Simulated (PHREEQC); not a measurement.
Part of a PHREEQC output (ion-association model, phreeqc.dat) (species under 1e-09 mol/kgw left out):

```
Initial solution 1.

-----------------------------Solution composition------------------------------

	Elements           Molality       Moles

	Ca                1.100e-01   1.100e-01
	Cl                2.200e-01   2.200e-01
	Na                2.200e-04   2.200e-04
	P                 1.100e-04   1.100e-04

----------------------------Description of solution----------------------------

                                       pH  =   7.412      Charge balance
                                       pe  =   4.000
    Specific Conductance (µS/cm,  25°C)  = 19918
                        Density (g/cm³)  =   1.00701
                               Volume (L)  =   1.00518
                        Activity of water  =   0.994
                 Ionic strength (mol/kgw)  =   3.300e-01
                       Mass of water (kg)  =   1.000e+00
                 Total alkalinity (eq/kg)  =   1.100e-04
                       Temperature (°C)  =  25.00
                  Electrical balance (eq)  =   1.116e-17
 Percent error, 100*(Cat-|An|)/(Cat+|An|)  =   0.00
                               Iterations  =   7
                                  Total H  = 1.110125e+02
                                  Total O  = 5.550666e+01

----------------------------Distribution of species----------------------------

                                               Log       Log       Log    mole V
   Species          Molality    Activity  Molality  Activity     Gamma  cm³/mol

   OH-             3.903e-07   2.600e-07    -6.409    -6.585    -0.176     -3.24
   H+              4.971e-08   3.871e-08    -7.304    -7.412    -0.109      0.00
   H2O             5.551e+01   9.944e-01     1.744    -0.002     0.000     18.07
Ca            1.100e-01
   Ca+2            1.099e-01   3.108e-02    -0.959    -1.507    -0.549    -17.02
   CaHPO4          7.613e-05   8.214e-05    -4.118    -4.085     0.033     (0)
   CaPO4-          7.012e-06   5.020e-06    -5.154    -5.299    -0.145     (0)
   CaH2PO4+        3.338e-06   2.390e-06    -5.477    -5.622    -0.145     (0)
   CaOH+           1.811e-07   1.325e-07    -6.742    -6.878    -0.136     (0)
Cl            2.200e-01
   Cl-             2.200e-01   1.493e-01    -0.658    -0.826    -0.168     18.57
Na            2.200e-04
   Na+             2.200e-04   1.599e-04    -3.658    -3.796    -0.138     -0.78
   NaHPO4-         2.099e-09   1.503e-09    -8.678    -8.823    -0.145     57.08
P             1.100e-04
   CaHPO4          7.613e-05   8.214e-05    -4.118    -4.085     0.033     (0)
   HPO4-2          1.932e-05   4.820e-06    -4.714    -5.317    -0.603      8.76
   CaPO4-          7.012e-06   5.020e-06    -5.154    -5.299    -0.145     (0)
   H2PO4-          4.197e-06   3.005e-06    -5.377    -5.522    -0.145     34.09
   CaH2PO4+        3.338e-06   2.390e-06    -5.477    -5.622    -0.145     (0)
   NaHPO4-         2.099e-09   1.503e-09    -8.678    -8.823    -0.145     57.08
   PO4-3           1.786e-09   5.613e-11    -8.748   -10.251    -1.503    -18.96

------------------------------Saturation indices-------------------------------

  Phase               SI** log IAP   log K(298 K,   1 atm)

  H2(g)           -22.87    -25.97   -3.10  H2
  H2O(g)           -1.51     -0.00    1.50  H2O
  Halite           -6.19     -4.62    1.57  NaCl
  Hydroxyapatite    9.58      6.16   -3.42  Ca5(PO4)3OH
  O2(g)           -37.54    -40.44   -2.89  O2

**For a gas, SI = log10(fugacity). Fugacity = pressure * phi / 1 atm.
  For ideal gases, phi = 1.
```

Task: What share of the P does its main species hold, and what mean charge does dissolved P carry?

Result: CaHPO4 holds 69 % of the P; over all its species the charge per P is -0.42.

This is a speciation only: nothing precipitates in the calculation. Examples of supersaturated solids here: Hydroxyapatite. Others may be too. Rows of some solids may be left out of the saturation table. The pe isn't typed and stays at its default of 4, so the indices of metals, sulfur and redox gases mean little.
